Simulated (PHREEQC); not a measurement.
A solution holds 1.3 mmol/kgw HF, 27 mmol/kgw NaF, 0.089 mmol/kgw H4SiO4 and 1.8 mmol/kgw H3PO4, at 25 °C. Closed to the air; pH follows from the charge balance.

All values are PHREEQC results (ion-association model, phreeqc.dat), not measurements.

Each row changes one thing in this solution. This is a speciation only: nothing precipitates in the calculation.

```
case                                              pH  ionic strength (mol/kgw)  F- (mol/kgw)  HF (mol/kgw)  HF2- (mol/kgw)  H3PO4 (mol/kgw)  SI of Quartz (SiO2)
----------------------------------------------  ----  ------------------------  ------------  ------------  --------------  ---------------  -------------------
as made                                         4.11                    0.0269        0.0246       0.00241        0.000228          1.74e-5                -3.99
H4SiO4 replaced by K2SiO3 at the same molality  4.14                    0.0271        0.0248       0.00226        0.000215          1.61e-5                -3.88
0.00099 mol/kgw Na2CO3 added                    4.68                    0.0288        0.0266      0.000702         7.17e-5          4.69e-6                -1.93
diluted 10-fold with water                      4.19                   0.00277       0.00258      0.000237         2.35e-6          1.61e-6                -1.07
NaF from 0.027 to 0.0405 mol/kgw                4.30                    0.0401        0.0377       0.00234        0.000338          1.11e-5                -4.33
NaF left out                                    2.76                   0.00182      0.000367      0.000914         1.29e-6         0.000354                -0.08
H3PO4 replaced by K2HPO4 at the same molality   6.58                    0.0308        0.0280       9.20e-6         9.88e-7          4.22e-8                -0.07
diluted 2-fold with water                       4.13                    0.0135        0.0125       0.00122         5.86e-5          8.65e-6                -2.50
```

SiF6-2 is the database's only silicon fluoride.
